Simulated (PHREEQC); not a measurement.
Part of a PHREEQC output (ion-association model, phreeqc.dat) (species under 1e-09 mol/kgw left out):

```
Initial solution 1.

-----------------------------Solution composition------------------------------

	Elements           Molality       Moles

	Cl                1.500e-04   1.500e-04
	K                 2.600e-02   2.600e-02
	Na                1.800e-02   1.800e-02
	Si                9.000e-03   9.000e-03
	Tma               1.500e-04   1.500e-04

----------------------------Description of solution----------------------------

                                       pH  =  12.425      Charge balance
                                       pe  =   4.000
    Specific Conductance (µS/cm,  25°C)  = 8159
                        Density (g/cm³)  =   0.99961
                               Volume (L)  =   1.00325
                        Activity of water  =   0.999
                 Ionic strength (mol/kgw)  =   4.627e-02
                       Mass of water (kg)  =   1.000e+00
                 Total alkalinity (eq/kg)  =   4.400e-02
                       Temperature (°C)  =  25.00
                  Electrical balance (eq)  =  -2.243e-11
 Percent error, 100*(Cat-|An|)/(Cat+|An|)  =  -0.00
                               Iterations  =   9
                                  Total H  = 1.110702e+02
                                  Total O  = 5.557511e+01

----------------------------Distribution of species----------------------------

                                               Log       Log       Log    mole V
   Species          Molality    Activity  Molality  Activity     Gamma  cm³/mol

   OH-             3.290e-02   2.686e-02    -1.483    -1.571    -0.088     -3.88
   H2O             5.551e+01   9.985e-01     1.744    -0.001     0.000     18.07
Cl            1.500e-04
   Cl-             1.500e-04   1.229e-04    -3.824    -3.910    -0.087     18.25
K             2.600e-02
   K+              2.600e-02   2.127e-02    -1.585    -1.672    -0.087      9.16
Na            1.800e-02
   Na+             1.800e-02   1.492e-02    -1.745    -1.826    -0.081     -1.22
Si            9.000e-03
   H3SiO4-         6.867e-03   5.639e-03    -2.163    -2.249    -0.086     28.15
   H2SiO4-2        2.119e-03   1.020e-03    -2.674    -2.992    -0.318     (0)
   H4SiO4          1.424e-05   1.439e-05    -4.847    -4.842     0.005     52.08
Tma           1.500e-04
   Tma+            1.500e-04   1.232e-04    -3.824    -3.909    -0.086     (0)

------------------------------Saturation indices-------------------------------

  Phase               SI** log IAP   log K(298 K,   1 atm)

  Chalcedony       -1.29     -4.84   -3.55  SiO2
  H2(g)           -32.90    -36.00   -3.10  H2
  H2O(g)           -1.50     -0.00    1.50  H2O
  Halite           -7.31     -5.74    1.57  NaCl
  O2(g)           -17.49    -20.38   -2.89  O2
  Quartz           -0.86     -4.84   -3.98  SiO2
  SiO2(a)          -2.13     -4.84   -2.71  SiO2
  Sylvite          -6.48     -5.58    0.90  KCl

**For a gas, SI = log10(fugacity). Fugacity = pressure * phi / 1 atm.
  For ideal gases, phi = 1.
```

**Question.** What share of the Si does its main species hold, and what mean charge does dissolved Si carry?

**Answer.** H3SiO4- holds 76 % of the Si; over all its species the charge per Si is -1.23.

No solid was allowed to form. Complexes and solids missing from the database can't appear. (CH3)4N+ isn't in the database: it is added as a free cation with an ion size of 4 Å. Rows of some solids may be left out of the saturation table. The pe isn't typed and stays at its default of 4, so the indices of metals, sulfur and redox gases mean little. The printed conductance leaves out ions that have no diffusion coefficient in the database.
